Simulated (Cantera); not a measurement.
Input: 1 mol Si, 3.8 mol Br2, 0.22 mol N2, held at 2.33 Torr.

Cantera equilibrium calculation (NASA polynomials, part measured and part estimated; ideal gas, pure solids and liquids). Candidate condensed phases: Br2, Si, Si3N4; 13 gas species. The tables' values for SiBr3 are old estimates; treat these amounts as uncertain. Equilibrium is a limit: real reactors are often held back by kinetics, nucleation or transport. All values below are at 1275 °C.

Base state: Br 0.762, SiBr4 0.116, SiBr2 0.0501, N2 0.0408, SiBr3 0.0190, Br2 0.0123 (mole fractions); condensed: gas only.

Question: What changes in the equilibrium state with this change: N2 from 0.22 to 32 mol?

Answer: 
```tsv
species	before	after
N2	0.0408	0.834
Br	0.762	0.140
SiBr2	0.0501	0.0227
SiBr4	0.116	0.00178
Br2	0.0123	0.000414
SiBr3	0.0190	0.00158
```

Question: What changes in the equilibrium state with this change: N2 from 0.22 to 80 mol?

Answer: 
```tsv
species	before	after
N2	0.0408	0.925
Br	0.762	0.0638
SiBr2	0.0501	0.0110
SiBr4	0.116	0.000179
Br2	0.0123	8.61e-5
SiBr3	0.0190	0.000350
```
